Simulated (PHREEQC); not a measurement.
Make-up at 25 °C: 0.19 mol/kgw TMAH, 3.1e-05 mol/kgw Na2SiO3 and 0.25 mol/kgw (CH3)4NCl. Closed to the air; pH follows from the charge balance.

Model: ion-association model, wateq4f.dat, run in PHREEQC.

Question: Give the saturation index SI = log(IAP/K) of Chalcedony (SiO2), SiO2(a) (SiO2), Quartz (SiO2), before anything precipitates. Which could form?

Answer: Chalcedony -4.91; SiO2(a) -5.75; Quartz -4.48. All of them are undersaturated. (pH 13.09.)

(CH3)4N+ isn't in the database: it is added as a free cation with an ion size of 4 Å.
